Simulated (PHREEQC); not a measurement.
Make-up at 30 °C: 0.00034 mol/kgw Na2HAsO4, 0.0056 mol/kgw NaHCO3 and 0.00011 mol/kgw FeCl3. Closed to the air; pH follows from the charge balance.

Equilibrium calculation in PHREEQC: ion-association model, wateq4f.dat.

No solid was allowed to form.

**Question.** What pH does the model give?

**Answer.** pH 7.60.

**Question.** In which forms is Fe present?

**Answer.** Fe(OH)3 82 %, Fe(OH)2+ 14 %, Fe(OH)4- 3.9 % of the Fe.

Examples of supersaturated solids here: Fe(OH)3(a), Hematite (slow to form). Others may be too. The database's scorodite may be far more soluble than the real mineral, and it has no iron arsenate complexes; the constant wasn't checked at its source.
